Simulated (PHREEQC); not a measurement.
Part of a PHREEQC output (ion-association model, wateq4f.dat) (species under 1e-09 mol/kgw left out):

```
Initial solution 1.

-----------------------------Solution composition------------------------------

	Elements           Molality       Moles

	C(4)              4.264e-04   4.264e-04  Equilibrium with CO2(g)
	Cl                3.100e-03   3.100e-03
	N(-3)             4.800e-04   4.800e-04
	Na                3.100e-03   3.100e-03
	Se(4)             4.100e-05   4.100e-05

----------------------------Description of solution----------------------------

                                       pH  =   7.806      Charge balance
                                       pe  =   4.000
                        Activity of water  =   1.000
                 Ionic strength (mol/kgw)  =   3.573e-03
                       Mass of water (kg)  =   1.000e+00
                 Total alkalinity (eq/kg)  =   3.980e-04
                       Total CO2 (mol/kg)  =   4.264e-04
                       Temperature (°C)  =  25.00
                  Electrical balance (eq)  =   4.167e-19
 Percent error, 100*(Cat-|An|)/(Cat+|An|)  =   0.00
                               Iterations  =   5
                                  Total H  = 1.110148e+02
                                  Total O  = 5.550761e+01

----------------------------Distribution of species----------------------------

                                               Log       Log       Log    mole V
   Species          Molality    Activity  Molality  Activity     Gamma  cm³/mol

   OH-             6.835e-07   6.400e-07    -6.165    -6.194    -0.029     (0)
   H+              1.660e-08   1.564e-08    -7.780    -7.806    -0.026      0.00
   H2O             5.551e+01   9.999e-01     1.744    -0.000     0.000     18.07
C(4)          4.264e-04
   HCO3-           4.107e-04   3.854e-04    -3.387    -3.414    -0.028     (0)
   CO2             1.354e-05   1.355e-05    -4.868    -4.868     0.000     (0)
   CO3-2           1.490e-06   1.156e-06    -5.827    -5.937    -0.110     (0)
   NaHCO3          6.292e-07   6.298e-07    -6.201    -6.201     0.000     (0)
   NaCO3-          6.663e-08   6.253e-08    -7.176    -7.204    -0.028     (0)
Cl            3.100e-03
   Cl-             3.100e-03   2.903e-03    -2.509    -2.537    -0.028     (0)
N(-3)         4.800e-04
   NH4+            4.642e-04   4.349e-04    -3.333    -3.362    -0.028     (0)
   NH3             1.585e-05   1.585e-05    -4.800    -4.800     0.000     (0)
Na            3.100e-03
   Na+             3.099e-03   2.906e-03    -2.509    -2.537    -0.028     (0)
   NaHCO3          6.292e-07   6.298e-07    -6.201    -6.201     0.000     (0)
   NaCO3-          6.663e-08   6.253e-08    -7.176    -7.204    -0.028     (0)
Se(4)         4.100e-05
   HSeO3-          3.291e-05   3.084e-05    -4.483    -4.511    -0.028     (0)
   SeO3-2          8.087e-06   6.236e-06    -5.092    -5.205    -0.113     (0)

------------------------------Saturation indices-------------------------------

  Phase               SI** log IAP   log K(298 K,   1 atm)

  CO2(g)           -3.40     -4.87   -1.47  CO2
  H2(g)           -23.61    -26.76   -3.15  H2
  H2O(g)           -1.51     -0.00    1.51  H2O
  Halite           -6.66     -5.07    1.58  NaCl
  Nahcolite        -5.40     -5.95   -0.55  NaHCO3
  Natron           -9.70    -11.01   -1.31  Na2CO3:10H2O
  NH3(g)           -6.57     -4.80    1.77  NH3
  O2(g)           -35.96    -38.86   -2.89  O2
  SeO2            -12.44    -20.82   -8.38  SeO2
  Thermonatrite   -11.14    -11.01    0.12  Na2CO3:H2O
  Trona           -16.17    -16.96   -0.80  NaHCO3:Na2CO3:2H2O

**For a gas, SI = log10(fugacity). Fugacity = pressure * phi / 1 atm.
  For ideal gases, phi = 1.
```

What share of the Se does its main species hold, and what mean charge does dissolved Se carry?

HSeO3- holds 80 % of the Se; over all its species the charge per Se is -1.20.

Precipitation was switched off in this run. Species that the database lacks are ignored. Rows of some solids may be left out of the saturation table. The pe isn't typed and stays at its default of 4, so the indices of metals, sulfur and redox gases mean little.
